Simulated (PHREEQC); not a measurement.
NaOH is added in steps, without added water, to 1 kg of water holding 2.3 mmol/kgw MgCl2 and 60 mmol/kgw Na2SO4, at 20 °C. Oxygen alone is held at its pressure in air (log pO2 = -0.68). CO2 from the air is kept out. Precipitation was switched off in this run.

Base run: PHREEQC, ion-association model, wateq4f.dat. Each further column changes one thing. The table gives pH.

```csv
NaOH added (mol),base,metal-ligand complexes left out,all activity coefficients set to 1,Davies equation for every ion,Debye-Hückel limiting law
0,7.24,7.23,7.39,7.25,7.18
0.0013,11.10,11.05,11.25,11.11,11.03
0.00325,11.50,11.46,11.65,11.52,11.43
0.0052,11.70,11.67,11.85,11.72,11.64
0.0065,11.80,11.77,11.95,11.82,11.74
0.0078,11.88,11.86,12.03,11.90,11.82
0.00975,11.98,11.96,12.13,12.00,11.91
0.0117,12.06,12.04,12.21,12.08,11.99
0.013,12.11,12.09,12.26,12.13,12.04
```

In at least one series the solution becomes supersaturated in solids that the run did not let form, among them Brucite.
